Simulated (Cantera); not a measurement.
What does this Cantera script print?

```python
import numpy as np
import cantera as ct

gas = ct.Solution("gri30.yaml")
gas.TPX = 2175, 13332, {'CH4': 1, 'H2O': 0.52, 'H2': 1.1}
reactor = ct.IdealGasConstPressureReactor(gas, energy="off", clone=False)
net = ct.ReactorNet([reactor])
net.rtol, net.atol = 1e-08, 1e-18
show = ['CH4', 'H2O', 'H2', 'CH2CO', 'H2O2', 'C2H2']
times = np.geomspace(3e-06, 30, 12)

steps = ct.SolutionArray(gas, extra=["t"])
rows = []
print(f"{'t/s':>10s}{'T/K':>9s}{'P/Pa':>11s}" + "".join(f"{s:>11s}" for s in show))
for t in times:
    while net.time < t:
        t_next = net.step()
        steps.append(gas.state, t=t_next)
    rows.append([np.interp(t, steps.t, y) for y in (steps.T, steps.P, *steps(*show).X.T)])
    print(f"{t:10.3e}{rows[-1][0]:9.1f}{rows[-1][1]:11.4g}" + "".join(f"{x:11.3e}" for x in rows[-1][2:]))
rate = np.gradient(steps.T, steps.t)
print("integrator steps:", len(steps.t))
if steps.T.max() > steps.T[0] + 200:
    print(f"time of steepest temperature rise: {steps.t[rate.argmax()]:.4e} s")
gas.TPX = 2175, 13332, {'CH4': 1, 'H2O': 0.52, 'H2': 1.1}
gas.equilibrate("TP")
print(f"equilibrium (TP): T = {gas.T:.1f} K  " + "  ".join(f"{s} {gas[s].X[0]:.3e}" for s in show))
```

Result:

```
       t/s      T/K       P/Pa        CH4        H2O         H2      CH2CO       H2O2       C2H2
 3.000e-06   2175.0  1.333e+04  3.794e-01  1.983e-01  4.203e-01  2.054e-14  1.112e-13  9.643e-09
 1.299e-05   2175.0  1.333e+04  3.710e-01  1.975e-01  4.223e-01  2.245e-10  1.315e-12  8.698e-06
 5.621e-05   2175.0  1.333e+04  3.096e-01  1.910e-01  4.531e-01  1.638e-06  1.804e-11  4.761e-03
 2.433e-04   2175.0  1.333e+04  1.043e-01  1.554e-01  6.229e-01  8.412e-05  3.287e-11  8.607e-02
 1.053e-03   2175.0  1.333e+04  2.095e-02  1.285e-01  7.050e-01  9.867e-05  3.170e-11  1.181e-01
 4.560e-03   2175.0  1.333e+04  7.343e-03  8.499e-02  7.444e-01  5.827e-05  1.812e-11  1.016e-01
 1.974e-02   2175.0  1.333e+04  3.312e-03  2.273e-02  7.889e-01  1.119e-05  1.517e-12  6.877e-02
 8.544e-02   2175.0  1.333e+04  4.041e-04  2.189e-04  8.051e-01  1.383e-07  1.791e-16  5.747e-02
 3.699e-01   2175.0  1.333e+04  1.349e-04  1.446e-07  8.053e-01  1.631e-08  8.067e-23  5.750e-02
 1.601e+00   2175.0  1.333e+04  1.349e-04  1.446e-07  8.053e-01  1.631e-08  8.066e-23  5.750e-02
 6.930e+00   2175.0  1.333e+04  1.349e-04  1.446e-07  8.053e-01  1.631e-08  8.066e-23  5.750e-02
 3.000e+01   2175.0  1.333e+04  1.349e-04  1.446e-07  8.053e-01  1.631e-08  8.066e-23  5.750e-02
integrator steps: 1537
equilibrium (TP): T = 2175.0 K  CH4 1.352e-04  H2O 1.450e-07  H2 8.053e-01  CH2CO 1.635e-08  H2O2 8.117e-23  C2H2 5.750e-02
```

Detailed kinetics in Cantera: GRI-Mech 3.0 (53 species, 325 reactions). GRI-Mech 3.0 stops at C3 and has no aromatics, soot or wall deposition, so with more carbon than oxygen in the feed, carbon stays in small species such as C2H2 where larger ones or solid carbon would form.
